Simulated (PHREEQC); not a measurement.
Dissolve 0.015 mol/kgw Li2SO4 and 0.17 mol/kgw Sr(NO3)2 at 93 °C. Closed to the air; pH follows from the charge balance.

Equilibrium calculation in PHREEQC: ion-association model, phreeqc.dat.

This is a speciation only: nothing precipitates in the calculation.

**Question.** Order these S species by the share of S that they hold, largest first: LiSO4-, SO4-2, SrSO4.

**Answer.** SrSO4 (64 %), SO4-2 (35 %), LiSO4- (0.78 %)

The ionic strength is 0.516 mol/kgw. Saturation is exceeded, for instance for Celestite; the values hold only as long as no solid forms. Constants without temperature data keep their 25 °C values here.
